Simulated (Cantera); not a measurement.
A perfectly stirred reactor is fed with 14.1 % CH3OH, 17.6 % O2, 66.3 % N2, 1.97 % H2O, equivalence ratio 1.2, at 7.60 atm; it is adiabatic with a 625 K inlet, and is followed from long to short residence time, starting on the burning branch (τ in s: 0.37, 0.11, 0.035, 0.011, 0.0034, 0.001, 0.00032, 9.9e-05, 3e-05, 9.4e-06).

Computed with Cantera and GRI-Mech 3.0 (53 species, 325 reactions). GRI-Mech 3.0 was tuned for natural gas; its chemistry of methanol as a main component is partial and can be far from experiment.

x: mole fraction; the columns are a selection and need not sum to one.

```tsv
τ (s)	T (K)	x CH3OH	x O2	x H2O	x CH2O	x H2O2
0.37	2351	6.50e-8	0.000139	0.250	…	4.12e-8
0.11	2350	2.12e-7	0.000158	0.250	…	4.45e-8
0.035	2348	6.20e-7	0.000212	0.249	…	5.41e-8
0.011	2343	1.68e-6	0.000359	0.249	…	8.03e-8
0.0034	2332	4.16e-6	0.000717	0.248	…	1.43e-7
0.0010	2309	9.95e-6	0.00155	0.246	…	2.75e-7
0.00032	2273	2.20e-5	0.00304	0.242	…	4.79e-7
9.9e-5	2214	5.14e-5	0.00570	0.237	…	7.88e-7
3.0e-5	2130	0.000135	0.0103	0.231	…	1.28e-6
9.4e-6	1996	0.000501	0.0209	0.224	…	2.61e-6
```

Q: Fill in the missing entries.

A: 
- 0.37, x CH2O: 8.02e-8
- 0.11, x CH2O: 2.54e-7
- 0.035, x CH2O: 7.23e-7
- 0.011, x CH2O: 1.89e-6
- 0.0034, x CH2O: 4.48e-6
- 0.0010, x CH2O: 1.03e-5
- 0.00032, x CH2O: 2.22e-5
- 9.9e-5, x CH2O: 5.01e-5
- 3.0e-5, x CH2O: 0.000126
- 9.4e-6, x CH2O: 0.000437
